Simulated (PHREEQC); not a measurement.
PHREEQC input (ion-association model, phreeqc.dat):

```
SOLUTION 1
  temp 15
  units mol/kgw
  pH 7 charge
  Cl 0.082
  Ca 0.002
  Br 0.0024
  K 0.0804
END
```

Output:

```
Initial solution 1.

-----------------------------Solution composition------------------------------

	Elements           Molality       Moles

	Br                2.400e-03   2.400e-03
	Ca                2.000e-03   2.000e-03
	Cl                8.200e-02   8.200e-02
	K                 8.040e-02   8.040e-02

----------------------------Description of solution----------------------------

                                       pH  =   7.150      Charge balance
                                       pe  =   4.000
    Specific Conductance (µS/cm,  15°C)  = 8290
                        Density (g/cm³)  =   1.00321
                               Volume (L)  =   1.00310
                        Activity of water  =   0.997
                 Ionic strength (mol/kgw)  =   8.640e-02
                       Mass of water (kg)  =   1.000e+00
                 Total alkalinity (eq/kg)  =  -1.516e-17
                       Temperature (°C)  =  15.00
                  Electrical balance (eq)  =   6.537e-15
 Percent error, 100*(Cat-|An|)/(Cat+|An|)  =   0.00
                               Iterations  =   4
                                  Total H  = 1.110124e+02
                                  Total O  = 5.550622e+01

----------------------------Distribution of species----------------------------

                                               Log       Log       Log    mole V
   Species          Molality    Activity  Molality  Activity     Gamma  cm³/mol

   H+              8.488e-08   7.075e-08    -7.071    -7.150    -0.079      0.00
   OH-             8.244e-08   6.394e-08    -7.084    -7.194    -0.110     -4.31
   H2O             5.551e+01   9.972e-01     1.744    -0.001     0.000     18.03
Br            2.400e-03
   Br-             2.400e-03   1.844e-03    -2.620    -2.734    -0.114     24.20
Ca            2.000e-03
   Ca+2            2.000e-03   8.257e-04    -2.699    -3.083    -0.384    -17.70
   CaOH+           2.437e-09   1.932e-09    -8.613    -8.714    -0.101     (0)
Cl            8.200e-02
   Cl-             8.200e-02   6.397e-02    -1.086    -1.194    -0.108     17.90
H(0)          7.701e-26
   H2              3.850e-26   3.928e-26   -25.414   -25.406     0.009     28.62
K             8.040e-02
   K+              8.040e-02   6.255e-02    -1.095    -1.204    -0.109      8.84
O(0)          0.000e+00
   O2              0.000e+00   0.000e+00   -44.919   -44.910     0.009     29.51

------------------------------Saturation indices-------------------------------

  Phase               SI** log IAP   log K(288 K,   1 atm)

  H2(g)           -22.33    -25.41   -3.07  H2
  H2O(g)           -1.77     -0.00    1.77  H2O
  O2(g)           -42.10    -44.91   -2.81  O2
  Sylvite          -3.25     -2.40    0.85  KCl

**For a gas, SI = log10(fugacity). Fugacity = pressure * phi / 1 atm.
  For ideal gases, phi = 1.
```

Precipitation was switched off in this run. Rows of some solids may be left out of the saturation table. The pe isn't typed and stays at its default of 4, so the indices of metals, sulfur and redox gases mean little. Solids whose constants lack an enthalpy keep their 25 °C log K in the table.
